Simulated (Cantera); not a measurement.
A perfectly stirred reactor is fed with C2H6 : O2 : N2 = 0.0022 : 0.015 : 1 (molar parts), equivalence ratio 0.51, at 1.60 bar; it is held at 1325 K, and followed from long to short residence time.

Computed with Cantera and GRI-Mech 3.0 (53 species, 325 reactions).

x: mole fraction; the columns are a selection and need not sum to one.

| τ (s) | x C2H6 | x O2 | x HCN | x H2O | x H2 |
|---|---|---|---|---|---|
| 3.7 | (withheld) | 0.00718 | 4.73e-10 | 0.00647 | 1.51e-6 |
| 1.9 | (withheld) | 0.00718 | 6.25e-10 | 0.00647 | 2.36e-6 |
| 0.99 | (withheld) | 0.00719 | 7.61e-10 | 0.00646 | 3.68e-6 |
| 0.51 | (withheld) | 0.00720 | 8.80e-10 | 0.00645 | 5.78e-6 |
| 0.26 | (withheld) | 0.00722 | 1.02e-9 | 0.00644 | 9.18e-6 |
| 0.13 | (withheld) | 0.00725 | 1.30e-9 | 0.00643 | 1.48e-5 |
| 0.069 | (withheld) | 0.00730 | 1.90e-9 | 0.00640 | 2.28e-5 |
| 0.035 | (withheld) | 0.00737 | 3.39e-9 | 0.00637 | 3.61e-5 |
| 0.018 | (withheld) | 0.00748 | 6.61e-9 | 0.00633 | 5.65e-5 |
| 0.0094 | (withheld) | 0.00764 | 1.31e-8 | 0.00626 | 8.75e-5 |
| 0.0048 | (withheld) | 0.00789 | 2.65e-8 | 0.00615 | 0.000138 |

### Question
Some entries are withheld; supply them.

### Answer

- 3.7, x C2H6: 2.03e-7
- 1.9, x C2H6: 3.11e-7
- 0.99, x C2H6: 4.68e-7
- 0.51, x C2H6: 7.02e-7
- 0.26, x C2H6: 1.05e-6
- 0.13, x C2H6: 1.58e-6
- 0.069, x C2H6: 2.30e-6
- 0.035, x C2H6: 3.43e-6
- 0.018, x C2H6: 5.12e-6
- 0.0094, x C2H6: 7.72e-6
- 0.0048, x C2H6: 1.23e-5
